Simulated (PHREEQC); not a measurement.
Make-up at 25 °C: 0.02 mol/kgw NiSO4, 0.00039 mol/kgw H3AsO4 and 0.047 mol/kgw NaHCO3. Closed to the air; pH follows from the charge balance.

Equilibrium calculation in PHREEQC: ion-association model, wateq4f.dat.

Question: The ionic strength comes out as 0.0734 mol/kgw. What activity coefficients do Ni(SO4)2-2, SO4-2, HCO3-, NiHCO3+, Ni+2 get?

Answer: Ni(SO4)2-2 0.41, SO4-2 0.41, HCO3- 0.81, NiHCO3+ 0.80, Ni+2 0.41.

This is a speciation only: nothing precipitates in the calculation. Complexes and solids missing from the database can't appear. The database has no arsenate complexes of Ni. The database's nickel carbonate constants are estimates that later reviews lower a good deal.
